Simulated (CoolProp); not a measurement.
The fluid at 367.62 K and 1.06 MPa flows at 22 m/s in a round tube of 50 mm bore and 45 µm roughness, fully developed (64/Re and Nu = 3.66 if laminar; Colebrook and Gnielinski if turbulent). The same conditions are run with several fluids, on thermodynamics alone (safety and materials aside).

The numbers come from the reference Helmholtz-energy equation of state of each fluid (n-hexane: Thol 2019; n-decane: Lemmon 2006; n-dodecane: Lemmon 2004; p-xylene: Zhou 2012; m-xylene: Zhou 2012) in CoolProp.

Question: Rank n-hexane, n-decane, n-dodecane, p-xylene, m-xylene by Reynolds number, highest first.

Answer: n-hexane (3950000), m-xylene (2870000), p-xylene (2840000), n-decane (1910000), n-dodecane (1400000)

```tsv
fluid	Darcy friction factor	pressure drop (Pa/m)	heat-transfer coefficient (W/(m² K))	mass flow (kg/h)
n-hexane	0.0192	54800	40600	91500
n-decane	0.0193	62900	29700	105000
n-dodecane	0.0194	65200	26100	108000
p-xylene	0.0193	74200	35500	124000
m-xylene	0.0193	74500	36200	124000
```

Transport values come from each fluid's own correlations.
